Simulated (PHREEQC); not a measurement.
PHREEQC input (ion-association model, phreeqc.dat):

```
SOLUTION 1
  temp 25
  units mol/kgw
  pH 7 charge
  Cl 0.196071
  Zn 0.098
  Na 7.1e-05
END
```

Output (species under 1e-10 mol/kgw left out):

```
Initial solution 1.

-----------------------------Solution composition------------------------------

	Elements           Molality       Moles

	Cl                1.961e-01   1.961e-01
	Na                7.100e-05   7.100e-05
	Zn                9.800e-02   9.800e-02

----------------------------Description of solution----------------------------

                                       pH  =   5.005      Charge balance
                                       pe  =   4.000
    Specific Conductance (µS/cm,  25°C)  = 16039
                        Density (g/cm³)  =   1.00913
                               Volume (L)  =   1.00420
                        Activity of water  =   0.995
                 Ionic strength (mol/kgw)  =   2.680e-01
                       Mass of water (kg)  =   1.000e+00
                 Total alkalinity (eq/kg)  =  -5.894e-16
                       Temperature (°C)  =  25.00
                  Electrical balance (eq)  =   5.010e-14
 Percent error, 100*(Cat-|An|)/(Cat+|An|)  =   0.00
                               Iterations  =   7
                                  Total H  = 1.110125e+02
                                  Total O  = 5.550623e+01

----------------------------Distribution of species----------------------------

                                               Log       Log       Log    mole V
   Species          Molality    Activity  Molality  Activity     Gamma  cm³/mol

   H+              1.256e-05   9.880e-06    -4.901    -5.005    -0.104      0.00
   OH-             1.493e-09   1.020e-09    -8.826    -8.992    -0.166     -3.36
   H2O             5.551e+01   9.952e-01     1.744    -0.002     0.000     18.07
Cl            1.961e-01
   Cl-             1.821e-01   1.264e-01    -0.740    -0.898    -0.159     18.52
   ZnCl+           1.123e-02   7.818e-03    -1.950    -2.107    -0.157    -14.59
   ZnCl2           9.726e-04   1.035e-03    -3.012    -2.985     0.027    102.03
   ZnCl3-          2.106e-04   1.467e-04    -3.676    -3.834    -0.157     15.37
   ZnCl4-2         3.458e-05   9.291e-06    -4.461    -5.032    -0.571    147.86
   ZnOHCl          9.108e-06   9.688e-06    -5.041    -5.014     0.027     (0)
Na            7.100e-05
   Na+             7.100e-05   5.216e-05    -4.149    -4.283    -0.134     -0.85
Zn            9.800e-02
   Zn+2            8.554e-02   2.298e-02    -1.068    -1.639    -0.571    -24.40
   ZnCl+           1.123e-02   7.818e-03    -1.950    -2.107    -0.157    -14.59
   ZnCl2           9.726e-04   1.035e-03    -3.012    -2.985     0.027    102.03
   ZnCl3-          2.106e-04   1.467e-04    -3.676    -3.834    -0.157     15.37
   ZnCl4-2         3.458e-05   9.291e-06    -4.461    -5.032    -0.571    147.86
   ZnOHCl          9.108e-06   9.688e-06    -5.041    -5.014     0.027     (0)
   ZnOH+           3.448e-06   2.538e-06    -5.462    -5.595    -0.133     (0)
   Zn(OH)2         2.760e-09   2.936e-09    -8.559    -8.532     0.027     (0)

------------------------------Saturation indices-------------------------------

  Phase               SI** log IAP   log K(298 K,   1 atm)

  H2(g)           -18.06    -21.16   -3.10  H2
  H2O(g)           -1.50     -0.00    1.50  H2O
  Halite           -6.75     -5.18    1.57  NaCl
  O2(g)           -47.17    -50.06   -2.89  O2
  Zn(OH)2(e)       -3.13      8.37   11.50  Zn(OH)2

**For a gas, SI = log10(fugacity). Fugacity = pressure * phi / 1 atm.
  For ideal gases, phi = 1.
```

Precipitation was switched off in this run. Rows of some solids may be left out of the saturation table. The pe isn't typed and stays at its default of 4, so the indices of metals, sulfur and redox gases mean little. The printed conductance leaves out ions that have no diffusion coefficient in the database.
